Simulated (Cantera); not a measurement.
Cantera run:

```python
import numpy as np
import cantera as ct

gas_names = """
    C CCL CCL2 CCL3 CCL4 CH CHCL CHCL3 CH2 CH2CL2 CH3 CH3CL CH4 C2 C2CL2 C2CL4 C2CL6 C2H C2HCL
    C2H2,acetylene C2H2,vinylidene C2H3,vinyl C2H4 C2H5 C2H6 C3 C3H3,propargyl C3H4,allene C3H4,propyne
    C3H4,cyclo- C3H5,allyl C3H6,propylene C3H6,cyclo- C3H7,n-propyl C3H7,i-propyl C3H8 C4 C4H2
    C4H4,1,3-cyclo- C4H6,butadiene C4H6,2-butyne C4H6,cyclo- C4H8,1-butene C4H8,cis2-buten
    C4H8,tr2-butene C4H8,isobutene C4H8,cyclo- C4H9,n-butyl C4H9,i-butyl C4H9,s-butyl C4H9,t-butyl
    C4H10,isobutane C4H10,n-butane C5 C5H6,1,3cyclo- C5H8,cyclo- C5H10,1-pentene C5H10,cyclo-
    C5H11,pentyl C5H11,t-pentyl C5H12,n-pentane C5H12,i-pentane CH3C(CH3)2CH3 C6H2 C6H5,phenyl C6H6
    C6H10,cyclo- C6H12,1-hexene C6H12,cyclo- C6H13,n-hexyl C7H7,benzyl C7H8 C7H14,1-heptene
    C7H15,n-heptyl C7H16,n-heptane C8H8,styrene C8H10,ethylbenz C8H16,1-octene C8H17,n-octyl
    C8H18,isooctane C8H18,n-octane C9H19,n-nonyl C10H8,naphthale C10H21,n-decyl C12H9,o-bipheny
    C12H10,bipheny CL CL2 H HCL H2 Si SiC SiC2 SiC4H12 SiCL SiCL2 SiCL3 SiCL4 SiH SiHCL3 SiH2 SiH2CL2
    SiH3 SiH3CL SiH4 Si2 Si2C Si3
""".split()
cond_names = """
    C(gr) C6H6(L) C7H8(L) C8H18(L),n-octa Si(cr) Si(L) SiC(b)
""".split()


def load(file, names, dense=False):
    # The tables refer to 1 bar. Condensed volumes are neglected.
    table = {s.name: s for s in ct.Species.list_from_file(file)}
    out = []
    for n in names:
        d = dict(table[n].input_data)
        d["thermo"] = dict(d["thermo"], **{"reference-pressure": 1e5})
        if dense:
            d["equation-of-state"] = {"model": "constant-volume", "density": "1e6 g/cm^3"}
        out.append(ct.Species.from_dict(d))
    return out


gas = ct.Solution(thermo="ideal-gas", species=load("nasa_gas.yaml", gas_names))
cond = {s.name: ct.Solution(thermo="fixed-stoichiometry", species=[s], name=s.name)
        for s in load("nasa_condensed.yaml", cond_names, dense=True)}
atoms = {
    '(CH3)2SiCl2': {'C': 2, 'H': 6, 'Si': 1, 'CL': 2},
    'C3H8': {'C': 3, 'H': 8},
    'H2': {'H': 2},
}
top_T = {'C(gr)': 4500, 'SiC(b)': 3050}  # K; cautious upper limits of use, not melting points


def equilibrate(T, P, feed):
    n = {}
    for name, mol in feed.items():
        for a, k in atoms[name].items():
            n[a] = n.get(a, 0.0) + k * mol
    gas.TPX = T, P, n
    mass = sum(n.values()) * gas.mean_molecular_weight
    gas.equilibrate("TP")
    valid = [c for c in cond.values() if c.min_temp <= T <= top_T.get(c.name, c.max_temp)]
    mix = ct.Mixture([(gas, mass / gas.mean_molecular_weight)] + [(c, 0.0) for c in valid])
    mix.T, mix.P = T, P
    mix.equilibrate("TP", solver="vcs", rtol=1e-11, max_steps=5000)
    return mix


results = []
feed = {'(CH3)2SiCl2': 1, 'C3H8': 0.068, 'H2': 110}  # mol
T = 1525  # K
P = 170  # Pa
mix = equilibrate(T, P, feed)
results.append((T, P, feed, dict(zip(mix.species_names, mix.species_moles))))
print(gas.report(threshold=1e-06))
for i in range(1, mix.n_phases):
    print(f"{mix.phase(i).name:16s} {mix.phase_moles(i):12.5e} mol")
```

It prints:

```
       temperature   1525 K
          pressure   170 Pa
           density   3.5109e-05 kg/m^3
  mean mol. weight   2.6186 kg/kmol
   phase of matter   gas

                          1 kg             1 kmol
                     ---------------   ---------------
          enthalpy        1.3623e+07        3.5672e+07  J
   internal energy        8.7805e+06        2.2993e+07  J
           entropy             89442        2.3422e+05  J/K
    Gibbs function       -1.2278e+08       -3.2151e+08  J
 heat capacity c_p             12404             32482  J/K
 heat capacity c_v            9229.1             24168  J/K

                      mass frac. Y      mole frac. X     chem. pot. / RT
                     ---------------   ---------------   ---------------
               CH4        2.2909e-05        3.7393e-06           -52.313
    C2H2,acetylene        0.00011805        1.1872e-05           -29.488
                CL        0.00010986        8.1149e-06           -30.634
                 H        0.00021885        0.00056855           -12.523
               HCL           0.24326          0.017473           -43.157
                H2           0.75596           0.98193           -25.046
             SiCL2        0.00030856        8.1628e-06            -70.72
     [ +102 minor]        3.1927e-06        2.1684e-07

C(gr)             1.20180e+00 mol
Si(cr)            0.00000e+00 mol
SiC(b)            9.99048e-01 mol
```

Method: chemical equilibrium by Gibbs-energy minimisation in Cantera with the NASA 1993 tables (ideal gas, pure condensed phases). The feed counts by its element totals alone.
